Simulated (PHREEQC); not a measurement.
Predominance of Fe at 25 °C: total Fe 0.002 mol/kgw, in an inert sodium salt; pH is set by adding NaOH or an inert acid, and the ionic strength runs from 0.017 to 0.15 mol/kgw over the map. No CO2 enters from the air. The second axis is pe, inside the stability field of water, with full redox equilibrium. The run lets Goethite, Magnetite precipitate or redissolve, and no other solid.  Each point names the form that holds most of the Fe.

All values are PHREEQC results (ion-association model, wateq4f.dat), not measurements.

### Question
At pe = -2.5, how does the predominant form change with pH (grid from 3 to 13, step 1)?

### Answer
Fe+2 at pH 3 to 5; Magnetite (solid) at pH 6 to 8; Goethite (solid) at pH 9 to 13.

Phases and species missing from the database can't appear, and slow reactions may keep a real system off this map.  Solid Fe(OH)2 and iron metal are not in the database.
